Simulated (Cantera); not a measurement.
A closed system holds: 1 mol CH4, 0.47 mol CO2, 13 mol N2, equilibrated at 160 Pa.

Method: chemical equilibrium by Gibbs-energy minimisation in Cantera with the NASA 1993 tables (ideal gas, pure condensed phases). Candidate condensed phases: C, C6H6, C7H8, C8H18, H2O; 136 gas species. Kinetics and transport are ignored.

x: gas mole fraction; n: condensed amount in mol.

```tsv
T (°C)	x N2	x H2	x CO	x CO2	x H2O	x CH4	n C(graphite)
375	0.838	0.119	0.0160	0.0181	0.00843	0.000620	0.931
475	0.819	0.125	[?]	[?]	[?]	[?]	[?]
575	0.816	0.125	0.0586	0.000126	8.68e-5	1.61e-5	0.533
675	0.816	0.125	0.0589	9.74e-6	1.15e-5	4.32e-6	0.530
775	0.816	0.125	0.0590	1.23e-6	2.21e-6	1.47e-6	0.530
875	0.816	0.125	0.0590	[?]	[?]	[?]	0.530
975	0.816	0.125	0.0590	5.50e-8	1.82e-7	2.81e-7	0.529
1075	0.815	0.125	0.0590	1.66e-8	6.90e-8	1.47e-7	0.528
```

### Question
Some entries are withheld; supply them.

### Answer

- 475, x CO: 0.0528
- 475, x CO2: 0.00268
- 475, x H2O: 0.00102
- 475, x CH4: 8.25e-5
- 475, n C(graphite): 0.587
- 875, x CO2: 2.26e-7
- 875, x H2O: 5.69e-7
- 875, x CH4: 5.99e-7
